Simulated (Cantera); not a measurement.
Standard-state values (1 bar) from the NASA 1993 polynomials, evaluated with Cantera. Values are per mole of reaction as written; species without (g) are pure solids or liquids, kept so even where they would boil at 1 bar.

Task: Between 2075 and 2275 K, where is each reaction favourable under standard conditions?
- Ni₃S₂ ⇌ NiS₂ + 2 Ni

Result: 
- Ni₃S₂ ⇌ NiS₂ + 2 Ni: ΔG° is 165 kJ at 2075 K and 174 kJ at 2275 K; it stays positive (K < 1). ΔH° is 67 kJ and ΔS° -47 J/K at 2275 K.
